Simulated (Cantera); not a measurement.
# Stirred combustor or abatement burner

A perfectly stirred reactor is fed with 3.72 % C₂H₄, 11.8 % O₂, 84.5 % N₂, equivalence ratio 0.95, at 6300 Torr; it is adiabatic with a 400 K inlet, and is followed from long to short residence time, starting on the burning branch (τ in s: 0.17, 0.067, 0.027, 0.01, 0.0041, 0.0016, 0.00065, 0.00026, 0.0001, 4e-05, 1.6e-05, 6.2e-06).

Cantera simulation using GRI-Mech 3.0 (53 species, 325 reactions); the numbers are that mechanism's predictions, not measurements. GRI-Mech 3.0 was tuned for natural gas; its chemistry of ethylene as a main component is partial and can be far from experiment.

| τ (s) | T (K) | x C₂H₄ | x O₂ | x H₂O₂ | x CH₃ | x C₂H |
|---|---|---|---|---|---|---|
| 0.17 | 1795 | 2.11e-6 | 0.00613 | 4.83e-8 | 1.35e-7 | 2.44e-9 |
| 0.067 | 1792 | 4.07e-6 | 0.00629 | 7.34e-8 | 2.72e-7 | 4.76e-9 |
| 0.027 | 1788 | 7.57e-6 | 0.00656 | 1.11e-7 | 5.40e-7 | 8.81e-9 |
| 0.010 | 1779 | 1.46e-5 | 0.00707 | 1.72e-7 | 1.14e-6 | 1.66e-8 |
| 0.0041 | 1766 | 2.61e-5 | 0.00780 | 2.52e-7 | 2.19e-6 | 2.81e-8 |
| 0.0016 | 1747 | 4.81e-5 | 0.00899 | 3.73e-7 | 4.31e-6 | 4.67e-8 |
| 0.00065 | 1717 | 8.91e-5 | 0.0108 | 5.40e-7 | 8.33e-6 | 7.14e-8 |
| 0.00026 | 1669 | 0.000185 | 0.0139 | 7.99e-7 | 1.76e-5 | 9.90e-8 |
| 0.00010 | 400 | 0.0372 | 0.118 | <1e-12 | <1e-12 | <1e-12 |
| 4.0e-5 | 400 | 0.0372 | 0.118 | <1e-12 | <1e-12 | <1e-12 |
| 1.6e-5 | 400 | 0.0372 | 0.118 | <1e-12 | <1e-12 | <1e-12 |
| 6.2e-6 | 400 | 0.0372 | 0.118 | <1e-12 | <1e-12 | <1e-12 |
x: mole fraction; the columns are a selection and need not sum to one.
